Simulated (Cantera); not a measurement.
Input: 1 mol Pb, 0.17 mol NH₃, 1.5 mol CO, equilibrated at 1073.15 K and 17.0 Pa.

Cantera equilibrium calculation (NASA polynomials, part measured and part estimated; ideal gas, pure solids and liquids). Candidate condensed phases: C, C₆H₆, C₇H₈, C₈H₁₈, H₂O, Pb, PbO, PbO₂, Pb₃O₄; 139 gas species. Kinetics and transport are ignored.

Base state: CO 0.528, Pb 0.352, H₂ 0.0898, N₂ 0.0299 (mole fractions); condensed: gas only.

Q: What changes in the equilibrium state with this change: temperature from 1073.15 K to 723.15 K?

A: 
```tsv
species	before	after
CO	0.528	0.673
H₂	0.0898	0.152
CO₂	6.66e-6	0.120
Pb	0.352	1.83e-5
N₂	0.0299	0.0519
H₂O	1.05e-6	0.00354
CH₄	6.29e-8	2.09e-5
C(graphite), mol	0	0.202
Pb(l), mol	0	1.000
```

Q: What changes in the equilibrium state with this change: temperature from 1073.15 K to 923.15 K?

A: 
| species | before | after |
|---|---|---|
| CO | 0.528 | 0.803 |
| H₂ | 0.0898 | 0.137 |
| N₂ | 0.0299 | 0.0455 |
| Pb | 0.352 | 0.0150 |
| CO₂ | 6.66e-6 | 0.000344 |
| H₂O | 1.05e-6 | 2.87e-5 |
| C(graphite), mol | 0 | 0.000695 |
| Pb(l), mol | 0 | 0.972 |
